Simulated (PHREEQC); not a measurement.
PHREEQC input (ion-association model, phreeqc.dat):

```
SOLUTION 1
  temp 92
  units mol/kgw
  pH 7 charge
  Cl 0.01198
  Cu(2) 0.00099
  N(5) 0.058
  Na 0.01
END
```

Output (species under 1e-12 mol/kgw left out):

```
Initial solution 1.

-----------------------------Solution composition------------------------------

	Elements           Molality       Moles

	Cl                1.198e-02   1.198e-02
	Cu(2)             9.900e-04   9.900e-04
	N(5)              5.800e-02   5.800e-02
	Na                1.000e-02   1.000e-02

----------------------------Description of solution----------------------------

                                       pH  =   1.323      Charge balance
                                       pe  =   4.000
    Specific Conductance (µS/cm,  92°C)  = 62580
                        Density (g/cm³)  =   0.96623
                               Volume (L)  =   1.03947
                        Activity of water  =   0.998
                 Ionic strength (mol/kgw)  =   7.066e-02
                       Mass of water (kg)  =   1.000e+00
                 Total alkalinity (eq/kg)  =  -5.800e-02
                       Temperature (°C)  =  92.00
                  Electrical balance (eq)  =   3.100e-12
 Percent error, 100*(Cat-|An|)/(Cat+|An|)  =   0.00
                               Iterations  =   9
                                  Total H  = 1.110704e+02
                                  Total O  = 5.568022e+01

----------------------------Distribution of species----------------------------

                                               Log       Log       Log    mole V
   Species          Molality    Activity  Molality  Activity     Gamma  cm³/mol

   H+              5.800e-02   4.757e-02    -1.237    -1.323    -0.086      0.00
   OH-             1.175e-11   8.944e-12   -10.930   -11.048    -0.119     -4.83
   H2O             5.551e+01   9.976e-01     1.744    -0.001     0.000     18.69
Cl            1.198e-02
   Cl-             1.183e-02   9.044e-03    -1.927    -2.044    -0.116     17.12
   CuCl+           1.521e-04   1.167e-04    -3.818    -3.933    -0.115     -7.71
   CuCl2           1.008e-06   1.025e-06    -5.997    -5.989     0.007     70.64
   CuCl3-          1.129e-10   8.667e-11    -9.947   -10.062    -0.115     (0)
Cu(2)         9.900e-04
   Cu+2            8.369e-04   3.292e-04    -3.077    -3.482    -0.405    -27.97
   CuCl+           1.521e-04   1.167e-04    -3.818    -3.933    -0.115     -7.71
   CuCl2           1.008e-06   1.025e-06    -5.997    -5.989     0.007     70.64
   CuCl3-          1.129e-10   8.667e-11    -9.947   -10.062    -0.115     (0)
   CuOH+           8.994e-11   6.905e-11   -10.046   -10.161    -0.115     (0)
   Cu2(OH)2+2      1.326e-12   4.768e-13   -11.878   -12.322    -0.444     (0)
N(5)          5.800e-02
   NO3-            5.800e-02   4.370e-02    -1.237    -1.360    -0.123     32.67
Na            1.000e-02
   Na+             1.000e-02   7.792e-03    -2.000    -2.108    -0.108      0.57

------------------------------Saturation indices-------------------------------

  Phase               SI** log IAP   log K(365 K,   1 atm)

  H2(g)           -10.92    -14.03   -3.11  H2
  H2O(g)           -0.13     -0.00    0.13  H2O
  Halite           -5.77     -4.15    1.61  NaCl
  O2(g)           -43.55    -46.66   -3.11  O2

**For a gas, SI = log10(fugacity). Fugacity = pressure * phi / 1 atm.
  For ideal gases, phi = 1.
```

This is a speciation only: nothing precipitates in the calculation. Complexes and solids missing from the database can't appear. Constants without temperature data keep their 25 °C values here. Rows of some solids may be left out of the saturation table. The pe isn't typed and stays at its default of 4, so the indices of metals, sulfur and redox gases mean little. Solids whose constants lack an enthalpy keep their 25 °C log K in the table.
